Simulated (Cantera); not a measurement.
**Dilute partial oxidation**

A perfectly stirred reactor is fed with 1.35 % CH₂O, 1.93 % O₂, 96.7 % N₂, equivalence ratio 0.70, at 2.50 bar; it is held at 1075 K, and followed from long to short residence time.

Model: GRI-Mech 3.0 (53 species, 325 reactions), integrated in Cantera.

| τ (s) | x CH₂O | x O₂ | x C₂H₄ | x C₂H | x CH₄ | x H₂O₂ | x C₂H₆ |
|---|---|---|---|---|---|---|---|
| 0.37 | 9.96e-5 | 0.00886 | <1e-12 | <1e-12 | 6.59e-11 | 5.94e-6 | <1e-12 |
| 0.22 | 0.000164 | 0.00986 | <1e-12 | <1e-12 | 1.34e-10 | 1.02e-5 | <1e-12 |
| 0.14 | 0.000259 | 0.0108 | <1e-12 | <1e-12 | 2.25e-10 | 1.69e-5 | <1e-12 |
| 0.085 | 0.000420 | 0.0117 | <1e-12 | <1e-12 | 3.47e-10 | 2.94e-5 | <1e-12 |
| 0.052 | 0.000646 | 0.0125 | <1e-12 | <1e-12 | 4.66e-10 | 5.05e-5 | <1e-12 |
| 0.032 | 0.000945 | 0.0130 | <1e-12 | <1e-12 | 5.71e-10 | 8.46e-5 | <1e-12 |
| 0.020 | 0.00133 | 0.0135 | <1e-12 | <1e-12 | 6.61e-10 | 0.000137 | <1e-12 |
| 0.012 | 0.00191 | 0.0140 | <1e-12 | <1e-12 | 7.48e-10 | 0.000225 | <1e-12 |
| 0.0074 | 0.00267 | 0.0144 | <1e-12 | <1e-12 | 8.15e-10 | 0.000349 | <1e-12 |
| 0.0045 | 0.00381 | 0.0149 | <1e-12 | <1e-12 | 8.47e-10 | 0.000519 | <1e-12 |
| 0.0028 | 0.00537 | 0.0155 | <1e-12 | <1e-12 | 8.05e-10 | 0.000697 | <1e-12 |
x: mole fraction; the columns are a selection and need not sum to one.
